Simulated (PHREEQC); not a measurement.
PHREEQC input (ion-association model, phreeqc.dat):

```
SOLUTION 1
  temp 20
  units mol/kgw
  pH 7 charge
  S(6) 0.1817
  Al 0.0192
  Na 0.0058
END
```

Output (species under 1e-12 mol/kgw left out):

```
Initial solution 1.

-----------------------------Solution composition------------------------------

	Elements           Molality       Moles

	Al                1.920e-02   1.920e-02
	Na                5.800e-03   5.800e-03
	S(6)              1.817e-01   1.817e-01

----------------------------Description of solution----------------------------

                                       pH  =   0.876      Charge balance
                                       pe  =   4.000
    Specific Conductance (µS/cm,  20°C)  = 48182
                        Density (g/cm³)  =   1.01087
                               Volume (L)  =   1.00745
                        Activity of water  =   0.994
                 Ionic strength (mol/kgw)  =   2.351e-01
                       Mass of water (kg)  =   1.000e+00
                 Total alkalinity (eq/kg)  =  -3.000e-01
                       Temperature (°C)  =  20.00
                  Electrical balance (eq)  =   2.160e-13
 Percent error, 100*(Cat-|An|)/(Cat+|An|)  =   0.00
                               Iterations  =  13
                                  Total H  = 1.113124e+02
                                  Total O  = 5.623302e+01

----------------------------Distribution of species----------------------------

                                               Log       Log       Log    mole V
   Species          Molality    Activity  Molality  Activity     Gamma  cm³/mol

   H+              1.679e-01   1.331e-01    -0.775    -0.876    -0.101      0.00
   H2O             5.551e+01   9.940e-01     1.744    -0.003     0.000     18.05
Al            1.920e-02
   AlSO4+          1.263e-02   9.085e-03    -1.899    -2.042    -0.143     (0)
   Al(SO4)2-       3.278e-03   2.358e-03    -2.484    -2.627    -0.143     (0)
   Al+3            2.956e-03   3.651e-04    -2.529    -3.438    -0.908    -40.47
   AlHSO4+2        3.392e-04   1.029e-04    -3.469    -3.987    -0.518     (0)
   AlOH+2          6.574e-08   1.949e-08    -7.182    -7.710    -0.528    -26.74
Na            5.800e-03
   Na+             5.571e-03   4.135e-03    -2.254    -2.384    -0.130     -1.15
   NaSO4-          2.285e-04   1.686e-04    -3.641    -3.773    -0.132     17.98
S(6)          1.817e-01
   HSO4-           1.317e-01   9.776e-02    -0.880    -1.010    -0.129     40.30
   SO4-2           3.024e-02   8.404e-03    -1.519    -2.075    -0.556     15.43
   AlSO4+          1.263e-02   9.085e-03    -1.899    -2.042    -0.143     (0)
   Al(SO4)2-       3.278e-03   2.358e-03    -2.484    -2.627    -0.143     (0)
   AlHSO4+2        3.392e-04   1.029e-04    -3.469    -3.987    -0.518     (0)
   NaSO4-          2.285e-04   1.686e-04    -3.641    -3.773    -0.132     17.98

------------------------------Saturation indices-------------------------------

  Phase               SI** log IAP   log K(293 K,   1 atm)

  Al(OH)3(a)      -11.95     -0.82   11.13  Al(OH)3
  Gibbsite         -9.21     -0.82    8.40  Al(OH)3
  H2(g)            -9.79    -12.88   -3.09  H2
  H2O(g)           -1.64     -0.00    1.63  H2O
  O2(g)           -65.41    -68.27   -2.85  O2

**For a gas, SI = log10(fugacity). Fugacity = pressure * phi / 1 atm.
  For ideal gases, phi = 1.
```

No solid was allowed to form. Species that the database lacks are ignored. Rows of some solids may be left out of the saturation table. The pe isn't typed and stays at its default of 4, so the indices of metals, sulfur and redox gases mean little. The printed conductance leaves out ions that have no diffusion coefficient in the database.
